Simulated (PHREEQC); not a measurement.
Part of a PHREEQC output (ion-association model, wateq4f.dat) (species under 1e-09 mol/kgw left out):

```
Initial solution 1.

-----------------------------Solution composition------------------------------

	Elements           Molality       Moles

	As(3)             1.700e-03   1.700e-03
	C(4)              2.900e-02   2.900e-02
	Na                3.070e-02   3.070e-02

----------------------------Description of solution----------------------------

                                       pH  =   8.761      Charge balance
                                       pe  =   4.000
                        Activity of water  =   0.999
                 Ionic strength (mol/kgw)  =   3.118e-02
                       Mass of water (kg)  =   1.000e+00
                 Total alkalinity (eq/kg)  =   3.070e-02
                       Total CO2 (mol/kg)  =   2.900e-02
                       Temperature (°C)  =  20.00
                  Electrical balance (eq)  =  -2.746e-12
 Percent error, 100*(Cat-|An|)/(Cat+|An|)  =  -0.00
                               Iterations  =   6
                                  Total H  = 1.110446e+02
                                  Total O  = 5.559822e+01

----------------------------Distribution of species----------------------------

                                               Log       Log       Log    mole V
   Species          Molality    Activity  Molality  Activity     Gamma  cm³/mol

   OH-             4.645e-06   3.915e-06    -5.333    -5.407    -0.074     (0)
   H+              1.983e-09   1.732e-09    -8.703    -8.761    -0.059      0.00
   H2O             5.551e+01   9.990e-01     1.744    -0.000     0.000     18.05
As(3)         1.700e-03
   H3AsO3          1.213e-03   1.222e-03    -2.916    -2.913     0.003     (0)
   H2AsO3-         4.868e-04   4.132e-04    -3.313    -3.384    -0.071     (0)
C(4)          2.900e-02
   HCO3-           2.726e-02   2.331e-02    -1.564    -1.632    -0.068     (0)
   CO3-2           1.061e-03   5.667e-04    -2.974    -3.247    -0.272     (0)
   NaHCO3          3.335e-04   3.359e-04    -3.477    -3.474     0.003     (0)
   NaCO3-          2.447e-04   2.092e-04    -3.611    -3.679    -0.068     (0)
   CO2             9.669e-05   9.739e-05    -4.015    -4.011     0.003     (0)
Na            3.070e-02
   Na+             3.012e-02   2.563e-02    -1.521    -1.591    -0.070     (0)
   NaHCO3          3.335e-04   3.359e-04    -3.477    -3.474     0.003     (0)
   NaCO3-          2.447e-04   2.092e-04    -3.611    -3.679    -0.068     (0)

------------------------------Saturation indices-------------------------------

  Phase               SI** log IAP   log K(293 K,   1 atm)

  Arsenolite       -4.35     -5.82   -1.47  As2O3
  As_native       -28.32    -41.20  -12.88  As
  Claudetite       -4.40     -5.82   -1.42  As2O3
  CO2(g)           -2.60     -4.01   -1.41  CO2
  H2(g)           -25.52    -28.65   -3.13  H2
  H2O(g)           -1.64     -0.00    1.64  H2O
  Nahcolite        -2.63     -3.22   -0.59  NaHCO3
  Natron           -4.93     -6.43   -1.51  Na2CO3:10H2O
  O2(g)           -33.87    -36.72   -2.85  O2
  Thermonatrite    -6.59     -6.43    0.16  Na2CO3:H2O
  Trona            -9.08     -9.65   -0.57  NaHCO3:Na2CO3:2H2O

**For a gas, SI = log10(fugacity). Fugacity = pressure * phi / 1 atm.
  For ideal gases, phi = 1.
```

**Question.** What share of the Na does its main species hold, and what mean charge does dissolved Na carry?

**Answer.** Na+ holds 98 % of the Na; over all its species the charge per Na is 0.97.

Precipitation was switched off in this run. Rows of some solids may be left out of the saturation table. The pe isn't typed and stays at its default of 4, so the indices of metals, sulfur and redox gases mean little.
